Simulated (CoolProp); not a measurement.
A single-stage vapour-compression cycle with the fluid: evaporating at 284.15 K (dew point), condensing at 338.15 K (bubble point), superheat 0 K, subcooling 2 K, compressor efficiency 0.9, no pressure losses. The same conditions are run with several fluids, on thermodynamics alone (safety and materials aside).

Computed with CoolProp (reference Helmholtz-energy equation of state of each fluid (n-pentane: Thol 2019; R141b: Lemmon 2006; R1234ze(Z): Akasaka 2019; c-C4F8 (RC318): Platzer 1990; R1132(E): Akasaka 2024; acetone: Lemmon 2006)). The equations of Platzer and Polt are older, rougher fits.

```
fluid           cooling COP  pressure ratio  discharge temperature (K)  refrigerating effect (kJ/kg)  volumetric capacity (kJ/m³)
--------------  -----------  --------------  -------------------------  ----------------------------  ---------------------------
n-pentane                 ?            6.27                      338.2                           253                          312
R141b                     ?               ?                      345.3                           172                            ?
R1234ze(Z)                ?            5.55                      341.9                           146                          791
c-C4F8 (RC318)         2.83            4.87                      338.1                          50.5                          896
R1132(E)                  ?            3.67                      361.1                           128                            ?
acetone                4.12            8.40                      365.8                           435                          176
```

Complete the blanks.


- n-pentane, cooling COP: 3.75
- R141b, cooling COP: 3.98
- R141b, pressure ratio: 6.25
- R141b, volumetric capacity (kJ/m³): 394
- R1234ze(Z), cooling COP: 3.76
- R1132(E), cooling COP: 2.85
- R1132(E), volumetric capacity (kJ/m³): 4800

The compression ends wet for: n-pentane; c-C4F8 (RC318).
